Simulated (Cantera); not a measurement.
Input: 1 mol SiC, 0.037 mol CO2, 460 mol N2, held at 0.120 Pa.

Equilibrium computed with Cantera from the NASA thermochemical tables; the gas is ideal and each condensed phase is pure. Candidate condensed phases: C, Si, SiC, SiO2, Si2N2O, Si3N4; 34 gas species. Equilibrium is a limit: real reactors are often held back by kinetics, nucleation or transport.

At 2000 °C, list the 7 most abundant gas species with their mole fractions, and the condensed phases.

N2 0.996, Si 0.00216, CN 0.00145, C 0.000552, CO 0.000160, N 2.64e-5, C3 1.59e-5. Condensed: gas only.
